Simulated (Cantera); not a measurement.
A freely propagating, adiabatic, planar premixed flame of 6.18 % C2H6, 19.7 % O2, 74.2 % N2, unburnt at 625 K and 1.50 bar; mixture-averaged transport, grid criteria slope 0.08 and curve 0.16, no radiation.

Cantera simulation using GRI-Mech 3.0 (53 species, 325 reactions); the numbers are that mechanism's predictions, not measurements. Burning velocities carry a grid error of a few per cent, more on coarse grids.

x: mole fraction of selected species; z is measured from the peak of heat release.

| z (mm) | T (K) | u (m/s) | x C2H6 | x O2 | x NO | x HCN | x NO2 | x HO2 |
|---|---|---|---|---|---|---|---|---|
| -0.593 | 625 | 1.42 | 0.0617 | 0.196 | <1e-8 | <1e-8 | <1e-8 | ? |
| -0.395 | 627 | 1.43 | 0.0616 | 0.196 | <1e-8 | <1e-8 | <1e-8 | ? |
| -0.296 | 634 | 1.45 | 0.0613 | 0.194 | 2.60e-8 | 1.26e-8 | 2.40e-8 | ? |
| -0.198 | 683 | 1.57 | 0.0597 | 0.189 | 2.05e-7 | 1.15e-7 | 1.65e-7 | ? |
| -0.0988 | 1040 | 2.46 | 0.0437 | 0.154 | 2.89e-6 | 1.44e-6 | 4.69e-7 | ? |
| -0.0494 | 1456 | 3.53 | 0.0188 | 0.111 | 7.91e-6 | 3.98e-6 | 1.55e-7 | ? |
| 0 | 1852 | 4.59 | 0.00130 | 0.0622 | 1.70e-5 | 8.40e-6 | 1.79e-8 | ? |
| 0.0494 | 2028 | 5.04 | 5.77e-6 | 0.0328 | 3.02e-5 | 8.61e-6 | <1e-8 | ? |
| 0.0988 | 2078 | 5.14 | <1e-8 | 0.0212 | 4.05e-5 | 4.36e-6 | <1e-8 | ? |
| 0.198 | 2125 | 5.23 | <1e-8 | 0.0149 | 5.02e-5 | 7.30e-7 | <1e-8 | ? |
| 0.395 | 2184 | 5.34 | <1e-8 | 0.0120 | 6.05e-5 | 3.16e-8 | <1e-8 | ? |
| 0.790 | 2254 | 5.49 | <1e-8 | 0.00960 | 7.75e-5 | <1e-8 | <1e-8 | ? |
| 1.58 | 2325 | 5.64 | <1e-8 | 0.00709 | 0.000107 | <1e-8 | 1.40e-8 | ? |

**Question.** Complete the blanks.

**Answer.** 
- -0.593, x HO2: 2.49e-7
- -0.395, x HO2: 3.52e-6
- -0.296, x HO2: 1.62e-5
- -0.198, x HO2: 0.000108
- -0.0988, x HO2: 0.000426
- -0.0494, x HO2: 0.000367
- 0, x HO2: 0.000156
- 0.0494, x HO2: 2.23e-5
- 0.0988, x HO2: 7.79e-6
- 0.198, x HO2: 5.21e-6
- 0.395, x HO2: 3.93e-6
- 0.790, x HO2: 2.82e-6
- 1.58, x HO2: 1.89e-6
